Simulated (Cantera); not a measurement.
Standard-state values (1 bar) from the NASA 1993 polynomials, evaluated with Cantera. Values are per mole of reaction as written; species without (g) are pure solids or liquids, kept so even where they would boil at 1 bar.

Between 300 and 1848 K, where is each reaction favourable under standard conditions?
- 2 HI(g) + 2 Al2O(g) → 4 Al + H2O2(g) + I2(g)


- 2 HI(g) + 2 Al2O(g) → 4 Al + H2O2(g) + I2(g): ΔG° is 257 kJ at 300 K and 644 kJ at 1848 K; it stays positive (K < 1). ΔH° is 262 kJ and ΔS° -207 J/K at 1848 K.
